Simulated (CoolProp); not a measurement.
CF3OCH3 (HFE-143m) along the isobar 4.78 MPa: Z from the reference equation and from simpler models built on Tc = 104.8 °C, pc = 3.645 MPa, ω = 0.289; each cubic takes its own stable root.

Model: reference Helmholtz-energy equation of state, Akasaka 2012, in CoolProp.

```json
[
 {"T (°C)": "51.75", "phase": "liquid", "reference": "0.1725"},
 {"T (°C)": "59.35", "phase": "liquid", "reference": "0.1733"},
 {"T (°C)": "67.05", "phase": "liquid", "reference": "0.1748"},
 {"T (°C)": "74.75", "phase": "liquid", "reference": "0.1771"},
 {"T (°C)": "82.45", "phase": "liquid", "reference": "0.1806"},
 {"T (°C)": "90.15", "phase": "liquid", "reference": "0.1857"},
 {"T (°C)": "97.85", "phase": "liquid", "reference": "0.1935"},
 {"T (°C)": "105.55", "phase": "supercritical", "reference": "0.2066"}
]
```

**Question.** How far does each simpler model (van der Waals, Soave-Redlich-Kwong, Peng-Robinson) lie from the reference over these 8 states: mean and median of the absolute difference, and the worst?

**Answer.** 
- van der Waals: mean 65.6 %, median 67.1 %, worst +70.7 % at 51.75 °C and 4.78 MPa
- Soave-Redlich-Kwong: mean 24.6 %, median 23.9 %, worst +30.8 % at 105.55 °C and 4.78 MPa
- Peng-Robinson: mean 11.1 %, median 10.1 %, worst +18.2 % at 105.55 °C and 4.78 MPa
